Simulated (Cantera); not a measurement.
Cantera run:

```python
import numpy as np
import cantera as ct

gas_names = """
    CL CLO CL2 H HCL HOCL HO2 H2 H2O H2O2 O OH O2 O3 Si SiCL SiCL2 SiCL3 SiCL4 SiH SiHCL3 SiH2 SiH2CL2
    SiH3 SiH3CL SiH4 SiO SiO2 Si2 Si3
""".split()
cond_names = """
    H2O(s) H2O(L) Si(cr) Si(L) SiO2(Lqz) SiO2(hqz) SiO2(L)
""".split()


def load(file, names, dense=False):
    # The tables refer to 1 bar. Condensed volumes are neglected.
    table = {s.name: s for s in ct.Species.list_from_file(file)}
    out = []
    for n in names:
        d = dict(table[n].input_data)
        d["thermo"] = dict(d["thermo"], **{"reference-pressure": 1e5})
        if dense:
            d["equation-of-state"] = {"model": "constant-volume", "density": "1e6 g/cm^3"}
        out.append(ct.Species.from_dict(d))
    return out


gas = ct.Solution(thermo="ideal-gas", species=load("nasa_gas.yaml", gas_names))
cond = {s.name: ct.Solution(thermo="fixed-stoichiometry", species=[s], name=s.name)
        for s in load("nasa_condensed.yaml", cond_names, dense=True)}
atoms = {
    'SiH2Cl2': {'Si': 1, 'H': 2, 'CL': 2},
    'O2': {'O': 2},
    'H2': {'H': 2},
}
top_T = {}  # K; cautious upper limits of use, not melting points


def equilibrate(T, P, feed):
    n = {}
    for name, mol in feed.items():
        for a, k in atoms[name].items():
            n[a] = n.get(a, 0.0) + k * mol
    gas.TPX = T, P, n
    mass = sum(n.values()) * gas.mean_molecular_weight
    gas.equilibrate("TP")
    valid = [c for c in cond.values() if c.min_temp <= T <= top_T.get(c.name, c.max_temp)]
    mix = ct.Mixture([(gas, mass / gas.mean_molecular_weight)] + [(c, 0.0) for c in valid])
    mix.T, mix.P = T, P
    mix.equilibrate("TP", solver="vcs", rtol=1e-11, max_steps=5000)
    return mix


results = []
P = 19  # Pa
for T in [898, 948, 998, 1048, 1098, 1148, 1198, 1248, 1298, 1348, 1398, 1448, 1498]:
    for m in [6.2, 17, 29, 40, 51, 62, 74]:
        feed = {'SiH2Cl2': 1, 'O2': 0.57, 'H2': m}  # mol
        mix = equilibrate(T, P, feed)
        results.append((T, P, feed, dict(zip(mix.species_names, mix.species_moles))))

for T, P, feed, n in results:
    print(f"{T:7g} {feed['H2']:10.4g}  " + (" + ".join(c for c in cond_names if n.get(c, 0) > 1e-12) or "gas only"))
```

It prints:

```
    898        6.2  SiO2(hqz)
    898         17  Si(cr) + SiO2(hqz)
    898         29  Si(cr) + SiO2(hqz)
    898         40  Si(cr) + SiO2(hqz)
    898         51  Si(cr) + SiO2(hqz)
    898         62  Si(cr) + SiO2(hqz)
    898         74  Si(cr) + SiO2(hqz)
    948        6.2  SiO2(hqz)
    948         17  Si(cr) + SiO2(hqz)
    948         29  Si(cr) + SiO2(hqz)
    948         40  Si(cr) + SiO2(hqz)
    948         51  Si(cr) + SiO2(hqz)
    948         62  Si(cr) + SiO2(hqz)
    948         74  Si(cr) + SiO2(hqz)
    998        6.2  Si(cr) + SiO2(hqz)
    998         17  Si(cr) + SiO2(hqz)
    998         29  Si(cr) + SiO2(hqz)
    998         40  Si(cr) + SiO2(hqz)
    998         51  Si(cr) + SiO2(hqz)
    998         62  Si(cr) + SiO2(hqz)
    998         74  Si(cr) + SiO2(hqz)
   1048        6.2  Si(cr) + SiO2(hqz)
   1048         17  Si(cr) + SiO2(hqz)
   1048         29  Si(cr) + SiO2(hqz)
   1048         40  Si(cr) + SiO2(hqz)
   1048         51  Si(cr) + SiO2(hqz)
   1048         62  Si(cr) + SiO2(hqz)
   1048         74  Si(cr) + SiO2(hqz)
   1098        6.2  Si(cr) + SiO2(hqz)
   1098         17  Si(cr) + SiO2(hqz)
   1098         29  Si(cr) + SiO2(hqz)
   1098         40  Si(cr) + SiO2(hqz)
   1098         51  Si(cr) + SiO2(hqz)
   1098         62  Si(cr) + SiO2(hqz)
   1098         74  Si(cr) + SiO2(hqz)
   1148        6.2  Si(cr) + SiO2(hqz)
   1148         17  Si(cr) + SiO2(hqz)
   1148         29  Si(cr) + SiO2(hqz)
   1148         40  Si(cr) + SiO2(hqz)
   1148         51  Si(cr) + SiO2(hqz)
   1148         62  Si(cr) + SiO2(hqz)
   1148         74  Si(cr) + SiO2(hqz)
   1198        6.2  SiO2(hqz)
   1198         17  Si(cr) + SiO2(hqz)
   1198         29  Si(cr) + SiO2(hqz)
   1198         40  Si(cr) + SiO2(hqz)
   1198         51  Si(cr) + SiO2(hqz)
   1198         62  Si(cr) + SiO2(hqz)
   1198         74  Si(cr) + SiO2(hqz)
   1248        6.2  SiO2(hqz)
   1248         17  Si(cr) + SiO2(hqz)
   1248         29  Si(cr) + SiO2(hqz)
   1248         40  Si(cr) + SiO2(hqz)
   1248         51  Si(cr) + SiO2(hqz)
   1248         62  SiO2(hqz)
   1248         74  SiO2(hqz)
   1298        6.2  SiO2(hqz)
   1298         17  SiO2(hqz)
   1298         29  SiO2(hqz)
   1298         40  SiO2(hqz)
   1298         51  SiO2(hqz)
   1298         62  SiO2(hqz)
   1298         74  SiO2(hqz)
   1348        6.2  SiO2(hqz)
   1348         17  SiO2(hqz)
   1348         29  SiO2(hqz)
   1348         40  SiO2(hqz)
   1348         51  SiO2(hqz)
   1348         62  SiO2(hqz)
   1348         74  SiO2(hqz)
   1398        6.2  SiO2(hqz)
   1398         17  SiO2(hqz)
   1398         29  SiO2(hqz)
   1398         40  SiO2(hqz)
   1398         51  SiO2(hqz)
   1398         62  SiO2(hqz)
   1398         74  SiO2(hqz)
   1448        6.2  SiO2(hqz)
   1448         17  SiO2(hqz)
   1448         29  SiO2(hqz)
   1448         40  SiO2(hqz)
   1448         51  SiO2(hqz)
   1448         62  SiO2(hqz)
   1448         74  SiO2(hqz)
   1498        6.2  SiO2(hqz)
   1498         17  SiO2(hqz)
   1498         29  SiO2(hqz)
   1498         40  SiO2(hqz)
   1498         51  SiO2(hqz)
   1498         62  SiO2(hqz)
   1498         74  SiO2(hqz)
```

Method: chemical equilibrium by Gibbs-energy minimisation in Cantera with the NASA 1993 tables (ideal gas, pure condensed phases). Mutual solubility and eutectic melting of coexisting phases are not modelled. The tables' values for SiCl3 are old estimates. The tables hold silica as quartz up to 1696 K and as liquid above; real silica turns to tridymite and cristobalite and melts near 1996 K.
